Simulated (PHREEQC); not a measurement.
Part of a PHREEQC output (ion-association model, wateq4f.dat) (species under 1e-09 mol/kgw left out):

```
Initial solution 1.

-----------------------------Solution composition------------------------------

	Elements           Molality       Moles

	Mg                4.500e-04   4.500e-04
	S(6)              7.600e-04   7.600e-04
	Zn                1.300e-04   1.300e-04

----------------------------Description of solution----------------------------

                                       pH  =   3.501      Charge balance
                                       pe  =   4.000
                        Activity of water  =   1.000
                 Ionic strength (mol/kgw)  =   2.505e-03
                       Mass of water (kg)  =   1.000e+00
                 Total alkalinity (eq/kg)  =  -3.600e-04
                       Temperature (°C)  =  45.00
                  Electrical balance (eq)  =   2.571e-14
 Percent error, 100*(Cat-|An|)/(Cat+|An|)  =   0.00
                               Iterations  =   7
                                  Total H  = 1.110128e+02
                                  Total O  = 5.550926e+01

----------------------------Distribution of species----------------------------

                                               Log       Log       Log    mole V
   Species          Molality    Activity  Molality  Activity     Gamma  cm³/mol

   H+              3.328e-04   3.156e-04    -3.478    -3.501    -0.023      0.00
   H2O             5.551e+01   1.000e+00     1.744    -0.000     0.000     18.19
Mg            4.500e-04
   Mg+2            3.881e-04   3.107e-04    -3.411    -3.508    -0.097     (0)
   MgSO4           6.190e-05   6.194e-05    -4.208    -4.208     0.000     (0)
S(6)          7.600e-04
   SO4-2           6.575e-04   5.248e-04    -3.182    -3.280    -0.098     (0)
   MgSO4           6.190e-05   6.194e-05    -4.208    -4.208     0.000     (0)
   HSO4-           2.723e-05   2.573e-05    -4.565    -4.590    -0.025     (0)
   ZnSO4           1.327e-05   1.328e-05    -4.877    -4.877     0.000     (0)
   Zn(SO4)2-2      6.163e-08   4.903e-08    -7.210    -7.310    -0.099     (0)
Zn            1.300e-04
   Zn+2            1.167e-04   9.345e-05    -3.933    -4.029    -0.096     (0)
   ZnSO4           1.327e-05   1.328e-05    -4.877    -4.877     0.000     (0)
   Zn(SO4)2-2      6.163e-08   4.903e-08    -7.210    -7.310    -0.099     (0)
   ZnOH+           1.425e-09   1.346e-09    -8.846    -8.871    -0.025     (0)

------------------------------Saturation indices-------------------------------

  Phase               SI** log IAP   log K(318 K,   1 atm)

  Bianchite        -5.54     -7.31   -1.77  ZnSO4:6H2O
  Brucite         -12.10      3.49   15.59  Mg(OH)2
  Epsomite         -4.78     -6.79   -2.01  MgSO4:7H2O
  Goslarite        -5.50     -7.31   -1.81  ZnSO4:7H2O
  H2(g)           -15.00    -18.23   -3.23  H2
  H2O(g)           -1.03     -0.00    1.03  H2O
  O2(g)           -46.86    -49.87   -3.01  O2
  Zincite(c)       -7.16      2.97   10.13  ZnO
  Zincosite        -9.43     -7.31    2.13  ZnSO4
  Zn(OH)2-a        -9.48      2.97   12.45  Zn(OH)2
  Zn(OH)2-b        -8.78      2.97   11.75  Zn(OH)2
  Zn(OH)2-c        -9.23      2.97   12.20  Zn(OH)2
  Zn(OH)2-e        -8.53      2.97   11.50  Zn(OH)2
  Zn(OH)2-g        -8.74      2.97   11.71  Zn(OH)2
  Zn2(OH)2SO4     -11.84     -4.34    7.50  Zn2(OH)2SO4
  Zn3O(SO4)2      -27.81    -11.65   16.16  ZnO:2ZnSO4
  Zn4(OH)6SO4     -26.79      1.61   28.40  Zn4(OH)6SO4
  ZnMetal         -36.09    -12.03   24.06  Zn
  ZnO(a)           -8.34      2.97   11.31  ZnO
  ZnSO4:H2O        -6.25     -7.31   -1.06  ZnSO4:H2O

**For a gas, SI = log10(fugacity). Fugacity = pressure * phi / 1 atm.
  For ideal gases, phi = 1.
```

### Question
What share of the Zn does its main species hold, and what mean charge does dissolved Zn carry?

### Answer
Zn+2 holds 90 % of the Zn; over all its species the charge per Zn is 1.79.

No solid was allowed to form. Complexes and solids missing from the database can't appear. Constants without temperature data keep their 25 °C values here. Rows of some solids may be left out of the saturation table. The pe isn't typed and stays at its default of 4, so the indices of metals, sulfur and redox gases mean little. Solids whose constants lack an enthalpy keep their 25 °C log K in the table.
